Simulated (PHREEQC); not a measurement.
Consider water at 25 °C with 0.8 mol KCl, 1.3 mol MnCl2 and 0.13 mol NaCl per kg of water. Closed to the air; pH follows from the charge balance.

The numbers come from PHREEQC with the ion-association model with the Davies equation for every ion, phreeqc.dat.

Question: Give the saturation index SI = log(IAP/K) of Pyrochroite (Mn(OH)2), Sylvite (KCl), Halite (NaCl), before anything precipitates. Which could form?

Answer: Pyrochroite -4.64; Sylvite -0.79; Halite -2.25. All of them are undersaturated. (pH 5.80.)

The ionic strength is past about 0.7 mol/kgw, beyond the range of this activity model, so the values are rough.
